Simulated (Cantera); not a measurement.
Standard-state values (1 bar) from the NASA 1993 polynomials, evaluated with Cantera. Values are per mole of reaction as written; species without (g) are pure solids or liquids, kept so even where they would boil at 1 bar.

2 N(g) + 3 TiCl₂ + 6 NH₄Cl → 3 TiCl₄ + 8 NH₃(g), with ΔH° = -291.7 kJ and ΔS° = 1160.6 J/K at 300 K.

**Question.** How far is the shortcut ΔG° ≈ ΔH°(300 K) − T·ΔS°(300 K) from the full temperature-dependent value at 375, 400, 425, 450, 475, 500, 525, 550 K?

**Answer.** 
| T (K) | shortcut (kJ) | full (kJ) | difference (kJ) | difference in log10 K |
|---|---|---|---|---|
| 375 | -727.0 | -726.3 | -0.6 | 0.09 |
| 400 | -756.0 | -754.8 | -1.2 | 0.15 |
| 425 | -785.0 | -783.0 | -1.9 | 0.24 |
| 450 | -814.0 | -811.1 | -2.9 | 0.34 |
| 475 | -843.0 | -838.0 | -5.0 | 0.55 |
| 500 | -872.0 | -864.6 | -7.5 | 0.78 |
| 525 | -901.0 | -891.0 | -10.0 | 1.00 |
| 550 | -930.1 | -917.4 | -12.6 | 1.20 |
The shortcut ignores the heat-capacity change of the reaction.
